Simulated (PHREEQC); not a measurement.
Part of a PHREEQC output (ion-association model, wateq4f.dat) (species under 1e-09 mol/kgw left out):

```
Initial solution 1.

-----------------------------Solution composition------------------------------

	Elements           Molality       Moles

	Cu(2)             6.400e-02   6.400e-02
	S(6)              6.400e-02   6.400e-02

----------------------------Description of solution----------------------------

                                       pH  =   4.590      Charge balance
                                       pe  =   4.000
                        Activity of water  =   0.998
                 Ionic strength (mol/kgw)  =   1.395e-01
                       Mass of water (kg)  =   1.000e+00
                 Total alkalinity (eq/kg)  =   7.022e-14
                       Temperature (°C)  =  25.00
                  Electrical balance (eq)  =   1.730e-11
 Percent error, 100*(Cat-|An|)/(Cat+|An|)  =   0.00
                               Iterations  =  11
                                  Total H  = 1.110126e+02
                                  Total O  = 5.576229e+01

----------------------------Distribution of species----------------------------

                                               Log       Log       Log    mole V
   Species          Molality    Activity  Molality  Activity     Gamma  cm³/mol

   H+              3.163e-05   2.568e-05    -4.500    -4.590    -0.091      0.00
   H2O             5.551e+01   9.983e-01     1.744    -0.001     0.000     18.07
Cu(2)         6.400e-02
   Cu+2            3.484e-02   1.268e-02    -1.458    -1.897    -0.439     (0)
   CuSO4           2.909e-02   3.004e-02    -1.536    -1.522     0.014     (0)
   Cu2(OH)2+2      3.134e-05   1.063e-05    -4.504    -4.973    -0.469     (0)
   CuOH+           6.616e-06   4.930e-06    -5.179    -5.307    -0.128     (0)
   Cu(OH)2         3.877e-07   4.004e-07    -6.411    -6.398     0.014     (0)
S(6)          6.400e-02
   SO4-2           3.487e-02   1.160e-02    -1.458    -1.935    -0.478     (0)
   CuSO4           2.909e-02   3.004e-02    -1.536    -1.522     0.014     (0)
   HSO4-           3.843e-05   2.897e-05    -4.415    -4.538    -0.123     (0)

------------------------------Saturation indices-------------------------------

  Phase               SI** log IAP   log K(298 K,   1 atm)

  Antlerite         2.44     10.73    8.29  Cu3(OH)4SO4
  Brochantite       2.68     18.02   15.34  Cu4(OH)6SO4
  Chalcanthite     -1.20     -3.84   -2.64  CuSO4:5H2O
  Cu(OH)2          -1.36      7.28    8.64  Cu(OH)2
  CuOCuSO4         -8.08      3.45   11.53  CuO:CuSO4
  CuSO4            -6.84     -3.83    3.01  CuSO4
  H2(g)           -17.18    -20.33   -3.15  H2
  H2O(g)           -1.51     -0.00    1.51  H2O
  Langite           1.22     18.01   16.79  Cu4(OH)6SO4:H2O
  O2(g)           -48.83    -51.72   -2.89  O2
  Tenorite         -0.34      7.28    7.62  CuO

**For a gas, SI = log10(fugacity). Fugacity = pressure * phi / 1 atm.
  For ideal gases, phi = 1.
```

Question: What share of the S does its main species hold, and what mean charge does dissolved S carry?

Answer: SO4-2 holds 54 % of the S; over all its species the charge per S is -1.09.

No solid was allowed to form. Examples of supersaturated solids here: Antlerite, Brochantite. Others may be too. Complexes and solids missing from the database can't appear. Rows of some solids may be left out of the saturation table. The pe isn't typed and stays at its default of 4, so the indices of metals, sulfur and redox gases mean little.
